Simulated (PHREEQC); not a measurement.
Part of a PHREEQC output (ion-association model, phreeqc.dat) (species under 1e-09 mol/kgw left out):

```
Initial solution 1.

-----------------------------Solution composition------------------------------

	Elements           Molality       Moles

	Cl                2.700e-03   2.700e-03
	N(-3)             2.860e-03   2.860e-03

----------------------------Description of solution----------------------------

                                       pH  =   7.743      Charge balance
                                       pe  =   4.000
    Specific Conductance (µS/cm,  35°C)  = 483
                        Density (g/cm³)  =   0.99407
                               Volume (L)  =   1.00611
                        Activity of water  =   1.000
                 Ionic strength (mol/kgw)  =   2.701e-03
                       Mass of water (kg)  =   1.000e+00
                 Total alkalinity (eq/kg)  =   1.600e-04
                       Temperature (°C)  =  35.00
                  Electrical balance (eq)  =  -7.657e-15
 Percent error, 100*(Cat-|An|)/(Cat+|An|)  =  -0.00
                               Iterations  =   7
                                  Total H  = 1.110237e+02
                                  Total O  = 5.550622e+01

----------------------------Distribution of species----------------------------

                                               Log       Log       Log    mole V
   Species          Molality    Activity  Molality  Activity     Gamma  cm³/mol

   OH-             1.227e-06   1.158e-06    -5.911    -5.936    -0.025     -3.82
   H+              1.906e-08   1.806e-08    -7.720    -7.743    -0.023      0.00
   H2O             5.551e+01   9.999e-01     1.744    -0.000     0.000     18.12
Cl            2.700e-03
   Cl-             2.700e-03   2.547e-03    -2.569    -2.594    -0.025     18.28
N(-3)         2.860e-03
   NH4+            2.701e-03   2.545e-03    -2.568    -2.594    -0.026     18.20
   NH3             1.588e-04   1.589e-04    -3.799    -3.799     0.000     24.72

------------------------------Saturation indices-------------------------------

  Phase               SI** log IAP   log K(308 K,   1 atm)

  H2(g)           -23.56    -26.68   -3.12  H2
  H2O(g)           -1.26     -0.00    1.26  H2O
  NH3(g)           -5.39     -3.80    1.60  NH3
  O2(g)           -32.94    -35.90   -2.96  O2

**For a gas, SI = log10(fugacity). Fugacity = pressure * phi / 1 atm.
  For ideal gases, phi = 1.
```

Q: What share of the N does its main species hold, and what mean charge does dissolved N carry?

A: NH4+ holds 94 % of the N; over all its species the charge per N is 0.94.

No solid was allowed to form. Rows of some solids may be left out of the saturation table. The pe isn't typed and stays at its default of 4, so the indices of metals, sulfur and redox gases mean little. Solids whose constants lack an enthalpy keep their 25 °C log K in the table.
